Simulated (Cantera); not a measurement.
Predominance diagram of Cu at 1525 K against the partial pressures of O₂ and F₂ (log10, bar). Standard-state values (1 bar) from the NASA 1993 polynomials, evaluated with Cantera. Candidates: Cu(l), CuF₂(l), Cu₂O(l). Only these pure phases compete in this equilibrium. 

**Question.** Which phase is stable at these pairs, and which metal-bearing vapour leads over it? (-1.5, -3); (0, -9); (-5.7, -24); (-6.5, -15); (-3.8, -6); (-7.6, -6); (-1.9, -24)

**Answer.** 
| log p(O₂) | log p(F₂) | phase | chief vapour | log p (bar) |
|---|---|---|---|---|
| -1.5 | -3 | CuF₂(l) | CuF₂ | -1.2 |
| 0 | -9 | CuF₂(l) | CuF₂ | -1.2 |
| -5.7 | -24 | Cu(l) | Cu | -4.9 |
| -6.5 | -15 | Cu(l) | CuF | -2.7 |
| -3.8 | -6 | CuF₂(l) | CuF₂ | -1.2 |
| -7.6 | -6 | CuF₂(l) | CuF₂ | -1.2 |
| -1.9 | -24 | Cu₂O(l) | Cu | -5.4 |
